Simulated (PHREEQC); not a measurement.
Part of a PHREEQC output (ion-association model, wateq4f.dat) (species under 1e-09 mol/kgw left out):

```
Initial solution 1.

-----------------------------Solution composition------------------------------

	Elements           Molality       Moles

	C(4)              6.212e-02   6.212e-02  Equilibrium with CO2(g)
	Cl                1.400e-01   1.400e-01
	Ni                3.100e-03   3.100e-03
	S(6)              3.100e-03   3.100e-03

----------------------------Description of solution----------------------------

                                       pH  =   0.950      Charge balance
                                       pe  =   4.000
                        Activity of water  =   0.994
                 Ionic strength (mol/kgw)  =   1.467e-01
                       Mass of water (kg)  =   1.000e+00
                 Total alkalinity (eq/kg)  =  -1.400e-01
                       Total CO2 (mol/kg)  =   6.212e-02
                       Temperature (°C)  =   5.00
                  Electrical balance (eq)  =   3.809e-12
 Percent error, 100*(Cat-|An|)/(Cat+|An|)  =   0.00
                               Iterations  =  11
                                  Total H  = 1.111524e+02
                                  Total O  = 5.564287e+01

----------------------------Distribution of species----------------------------

                                               Log       Log       Log    mole V
   Species          Molality    Activity  Molality  Activity     Gamma  cm³/mol

   H+              1.377e-01   1.121e-01    -0.861    -0.950    -0.089      0.00
   H2O             5.551e+01   9.941e-01     1.744    -0.003     0.000     18.02
C(4)          6.212e-02
   CO2             6.212e-02   6.426e-02    -1.207    -1.192     0.015     (0)
   HCO3-           2.252e-07   1.736e-07    -6.647    -6.760    -0.113     (0)
   NiHCO3+         2.883e-08   2.212e-08    -7.540    -7.655    -0.115     (0)
Cl            1.400e-01
   Cl-             1.395e-01   1.035e-01    -0.855    -0.985    -0.130     (0)
   NiCl+           3.128e-04   2.400e-04    -3.505    -3.620    -0.115     (0)
   NiCl2           8.721e-05   9.020e-05    -4.059    -4.045     0.015     (0)
Ni            3.100e-03
   Ni+2            2.665e-03   9.230e-04    -2.574    -3.035    -0.460     (0)
   NiCl+           3.128e-04   2.400e-04    -3.505    -3.620    -0.115     (0)
   NiCl2           8.721e-05   9.020e-05    -4.059    -4.045     0.015     (0)
   NiSO4           3.505e-05   3.625e-05    -4.455    -4.441     0.015     (0)
   NiHCO3+         2.883e-08   2.212e-08    -7.540    -7.655    -0.115     (0)
   Ni(SO4)2-2      1.638e-09   5.672e-10    -8.786    -9.246    -0.460     (0)
S(6)          3.100e-03
   HSO4-           2.346e-03   1.774e-03    -2.630    -2.751    -0.121     (0)
   SO4-2           7.188e-04   2.423e-04    -3.143    -3.616    -0.472     (0)
   NiSO4           3.505e-05   3.625e-05    -4.455    -4.441     0.015     (0)
   Ni(SO4)2-2      1.638e-09   5.672e-10    -8.786    -9.246    -0.460     (0)

------------------------------Saturation indices-------------------------------

  Phase               SI** log IAP   log K(278 K,   1 atm)

  Bunsenite       -14.85     -1.14   13.71  NiO
  CO2(g)            0.00     -1.19   -1.19  CO2
  H2(g)            -9.90    -12.96   -3.06  H2
  H2O(g)           -2.07     -0.00    2.06  H2O
  Morenosite       -4.15     -6.67   -2.51  NiSO4:7H2O
  Ni(OH)2         -10.33     -1.14    9.20  Ni(OH)2
  Ni4(OH)6SO4     -42.07    -10.07   32.00  Ni4(OH)6SO4
  O2(g)           -70.67    -73.39   -2.71  O2
  Retgersite       -4.57     -6.67   -2.10  NiSO4:6H2O

**For a gas, SI = log10(fugacity). Fugacity = pressure * phi / 1 atm.
  For ideal gases, phi = 1.
```

Question: What share of the Ni does its main species hold, and what mean charge does dissolved Ni carry?

Answer: Ni+2 holds 86 % of the Ni; over all its species the charge per Ni is 1.82.

No solid was allowed to form. Species that the database lacks are ignored. Away from 25 °C the constants follow the database's enthalpies or fits; those with neither stay at their 25 °C values. Rows of some solids may be left out of the saturation table. The pe isn't typed and stays at its default of 4, so the indices of metals, sulfur and redox gases mean little. Solids whose constants lack an enthalpy keep their 25 °C log K in the table.
